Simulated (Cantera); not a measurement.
Input: 1 mol CCl4, 0.18 mol H2, equilibrated at 1973 K and 13.3 mbar.

Equilibrium computed with Cantera from the NASA thermochemical tables; the gas is ideal and each condensed phase is pure. Candidate condensed phases: C, C6H6, C7H8, C8H18; 91 gas species. The numbers say what is thermodynamically allowed, not how fast it happens.

**Question.** What is the equilibrium state?

**Answer.** 
```json
{
 "x(Cl)": "0.884",
 "x(HCl)": "0.0921",
 "x(Cl2)": "0.0236",
 "x(C2Cl2)": "1.30e-5",
 "x(H)": "1.06e-5",
 "x(CCl2)": "1.15e-6",
 "n(C(graphite))": "1.000 mol",
 "gas_amount": "3.908 mol"
}
```
